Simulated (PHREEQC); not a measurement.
PHREEQC input (ion-association model, wateq4f.dat):

```
SOLUTION 1
  temp 38
  units mmol/kgw
  pH 7 charge
  B 14.8
  F 59.2
  Cu(2) 7.4
  Cl 0.086
  Zn 0.043
  S(6) 1.1
  Na 2.2
END
```

Output (species under 1e-12 mol/kgw left out):

```
Initial solution 1.

-----------------------------Solution composition------------------------------

	Elements           Molality       Moles

	B                 1.480e-02   1.480e-02
	Cl                8.600e-05   8.600e-05
	Cu(2)             7.400e-03   7.400e-03
	F                 5.920e-02   5.920e-02
	Na                2.200e-03   2.200e-03
	S(6)              1.100e-03   1.100e-03
	Zn                4.300e-05   4.300e-05

----------------------------Description of solution----------------------------

                                       pH  =   2.929      Charge balance
                                       pe  =   4.000
                        Activity of water  =   0.999
                 Ionic strength (mol/kgw)  =   2.517e-02
                       Mass of water (kg)  =   1.000e+00
                 Total alkalinity (eq/kg)  =  -4.440e-02
                       Temperature (°C)  =  38.00
                  Electrical balance (eq)  =   2.445e-11
 Percent error, 100*(Cat-|An|)/(Cat+|An|)  =   0.00
                               Iterations  =  11
                                  Total H  = 1.110254e+02
                                  Total O  = 5.551712e+01

----------------------------Distribution of species----------------------------

                                               Log       Log       Log    mole V
   Species          Molality    Activity  Molality  Activity     Gamma  cm³/mol

   H+              1.339e-03   1.176e-03    -2.873    -2.929    -0.056      0.00
   OH-             2.507e-11   2.134e-11   -10.601   -10.671    -0.070     (0)
   H2O             5.551e+01   9.994e-01     1.744    -0.000     0.000     18.14
B             1.480e-02
   BF4-            1.172e-02   9.905e-03    -1.931    -2.004    -0.073     (0)
   H3BO3           1.470e-03   1.478e-03    -2.833    -2.830     0.003     (0)
   BF3OH-          1.116e-03   9.432e-04    -2.952    -3.025    -0.073     (0)
   BF2(OH)2-       4.880e-04   4.123e-04    -3.312    -3.385    -0.073     (0)
   BF(OH)3-        1.767e-06   1.493e-06    -5.753    -5.826    -0.073     (0)
   H2BO3-          1.074e-09   9.076e-10    -8.969    -9.042    -0.073     (0)
Cl            8.600e-05
   Cl-             8.439e-05   7.189e-05    -4.074    -4.143    -0.070     (0)
   CuCl+           1.603e-06   1.369e-06    -5.795    -5.864    -0.068     (0)
   ZnCl+           8.750e-09   7.474e-09    -8.058    -8.126    -0.068     (0)
   CuCl2           6.014e-11   6.049e-11   -10.221   -10.218     0.003     (0)
Cu(2)         7.400e-03
   Cu+2            6.870e-03   3.845e-03    -2.163    -2.415    -0.252     (0)
   CuSO4           3.246e-04   3.265e-04    -3.489    -3.486     0.003     (0)
   CuF+            2.040e-04   1.746e-04    -3.690    -3.758    -0.068     (0)
   CuCl+           1.603e-06   1.369e-06    -5.795    -5.864    -0.068     (0)
   CuOH+           3.825e-08   3.267e-08    -7.417    -7.486    -0.068     (0)
   Cu2(OH)2+2      2.997e-09   1.609e-09    -8.523    -8.794    -0.270     (0)
   CuCl2           6.014e-11   6.049e-11   -10.221   -10.218     0.003     (0)
   Cu(OH)2         5.765e-11   5.799e-11   -10.239   -10.237     0.003     (0)
F             5.920e-02
   BF4-            1.172e-02   9.905e-03    -1.931    -2.004    -0.073     (0)
   HF              4.965e-03   4.993e-03    -2.304    -2.302     0.003     (0)
   F-              2.616e-03   2.226e-03    -2.582    -2.652    -0.070     (0)
   BF3OH-          1.116e-03   9.432e-04    -2.952    -3.025    -0.073     (0)
   BF2(OH)2-       4.880e-04   4.123e-04    -3.312    -3.385    -0.073     (0)
   CuF+            2.040e-04   1.746e-04    -3.690    -3.758    -0.068     (0)
   HF2-            5.433e-05   4.624e-05    -4.265    -4.335    -0.070     (0)
   H2F2            3.997e-05   4.020e-05    -4.398    -4.396     0.003     (0)
   NaF             2.396e-06   2.410e-06    -5.620    -5.618     0.003     (0)
   BF(OH)3-        1.767e-06   1.493e-06    -5.753    -5.826    -0.073     (0)
   ZnF+            9.581e-07   8.201e-07    -6.019    -6.086    -0.068     (0)
Na            2.200e-03
   Na+             2.193e-03   1.881e-03    -2.659    -2.726    -0.067     (0)
   NaSO4-          4.518e-06   3.894e-06    -5.345    -5.410    -0.065     (0)
   NaF             2.396e-06   2.410e-06    -5.620    -5.618     0.003     (0)
S(6)          1.100e-03
   SO4-2           7.000e-04   3.816e-04    -3.155    -3.418    -0.263     (0)
   CuSO4           3.246e-04   3.265e-04    -3.489    -3.486     0.003     (0)
   HSO4-           6.859e-05   5.879e-05    -4.164    -4.231    -0.067     (0)
   NaSO4-          4.518e-06   3.894e-06    -5.345    -5.410    -0.065     (0)
   ZnSO4           2.183e-06   2.196e-06    -5.661    -5.658     0.003     (0)
   Zn(SO4)2-2      1.153e-08   6.188e-09    -7.938    -8.208    -0.270     (0)
Zn            4.300e-05
   Zn+2            3.984e-05   2.230e-05    -4.400    -4.652    -0.252     (0)
   ZnSO4           2.183e-06   2.196e-06    -5.661    -5.658     0.003     (0)
   ZnF+            9.581e-07   8.201e-07    -6.019    -6.086    -0.068     (0)
   Zn(SO4)2-2      1.153e-08   6.188e-09    -7.938    -8.208    -0.270     (0)
   ZnCl+           8.750e-09   7.474e-09    -8.058    -8.126    -0.068     (0)
   ZnOH+           6.243e-11   5.344e-11   -10.205   -10.272    -0.068     (0)

------------------------------Saturation indices-------------------------------

  Phase               SI** log IAP   log K(311 K,   1 atm)

  Antlerite        -7.24      1.05    8.29  Cu3(OH)4SO4
  Atacamite        -6.95     -0.19    6.77  Cu2(OH)3Cl
  Bianchite        -6.30     -8.07   -1.77  ZnSO4:6H2O
  Brochantite     -10.84      4.50   15.34  Cu4(OH)6SO4
  Chalcanthite     -3.24     -5.83   -2.60  CuSO4:5H2O
  Cu(OH)2          -4.73      3.44    8.17  Cu(OH)2
  CuF2             -6.69     -7.72   -1.03  CuF2
  CuF2:2H2O        -3.06     -7.72   -4.66  CuF2:2H2O
  CuOCuSO4        -12.83     -2.39   10.44  CuO:CuSO4
  CuSO4            -8.29     -5.83    2.45  CuSO4
  Goslarite        -6.21     -8.07   -1.86  ZnSO4:7H2O
  H2(g)           -13.86    -17.06   -3.20  H2
  H2O(g)           -1.19     -0.00    1.19  H2O
  Halite           -8.48     -6.87    1.61  NaCl
  Langite         -11.08      4.50   15.58  Cu4(OH)6SO4:H2O
  Melanothallite  -14.05    -10.70    3.35  CuCl2
  Mirabilite       -8.34     -8.87   -0.53  Na2SO4:10H2O
  O2(g)           -51.26    -54.23   -2.97  O2
  Tenorite         -3.71      3.44    7.15  CuO
  Thenardite       -8.67     -8.87   -0.20  Na2SO4
  Zincite(c)       -9.26      1.21   10.47  ZnO
  Zincosite       -10.49     -8.07    2.42  ZnSO4
  Zn(OH)2-a       -11.24      1.21   12.45  Zn(OH)2
  Zn(OH)2-b       -10.54      1.21   11.75  Zn(OH)2
  Zn(OH)2-c       -10.99      1.21   12.20  Zn(OH)2
  Zn(OH)2-e       -10.29      1.21   11.50  Zn(OH)2
  Zn(OH)2-g       -10.50      1.21   11.71  Zn(OH)2
  Zn2(OH)2SO4     -14.36     -6.86    7.50  Zn2(OH)2SO4
  Zn2(OH)3Cl      -19.86     -4.66   15.20  Zn2(OH)3Cl
  Zn3O(SO4)2      -32.05    -14.93   17.12  ZnO:2ZnSO4
  Zn4(OH)6SO4     -32.85     -4.45   28.40  Zn4(OH)6SO4
  Zn5(OH)8Cl2     -46.61     -8.11   38.50  Zn5(OH)8Cl2
  ZnCl2           -19.43    -12.94    6.49  ZnCl2
  ZnF2             -8.04     -9.96   -1.92  ZnF2
  ZnMetal         -37.28    -12.65   24.63  Zn
  ZnO(a)          -10.10      1.21   11.31  ZnO
  ZnSO4:H2O        -7.17     -8.07   -0.90  ZnSO4:H2O

**For a gas, SI = log10(fugacity). Fugacity = pressure * phi / 1 atm.
  For ideal gases, phi = 1.
```

Precipitation was switched off in this run. Constants without temperature data keep their 25 °C values here. Real BF4- forms and hydrolyses slowly; the run takes it at equilibrium. Rows of some solids may be left out of the saturation table. The pe isn't typed and stays at its default of 4, so the indices of metals, sulfur and redox gases mean little. Solids whose constants lack an enthalpy keep their 25 °C log K in the table.
